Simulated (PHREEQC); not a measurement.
0.053 mol of Quartz (SiO2) reacts with 1 kg of water holding 12 mmol/kgw KCl at 25 °C by the database's rate law, with 1.6 m² per mol, salt factor 1. O2 is buffered at 0.21 atm. CO2 is held at log p = -1.5 (atm). Solids allowed: Sylvite. Others were left out.

Base run: PHREEQC, ion-association model, phreeqc.dat. Each further column changes one thing. The table gives dissolved Si (mol/kgw).

| time (s) | base | surface area ten times larger | temperature from 25 to 40 °C |
|---|---|---|---|
| 3000 | 5.17e-12 | 5.17e-11 | 2.94e-11 |
| 7540 | 1.30e-11 | 1.30e-10 | 7.39e-11 |
| 11900 | 2.05e-11 | 2.05e-10 | 1.17e-10 |
| 30000 | 5.17e-11 | 5.17e-10 | 2.94e-10 |
| 75400 | 1.30e-10 | 1.30e-9 | 7.39e-10 |
| 119000 | 2.05e-10 | 2.05e-9 | 1.17e-9 |
| 300000 | 5.17e-10 | 5.17e-9 | 2.94e-9 |
| 754000 | 1.30e-9 | 1.30e-8 | 7.39e-9 |
| 1190000 | 2.05e-9 | 2.05e-8 | 1.17e-8 |
| 3000000 | 5.17e-9 | 5.17e-8 | 2.94e-8 |

 At this temperature some constants are extrapolated from 25 °C, and those without enthalpy data are left unchanged.
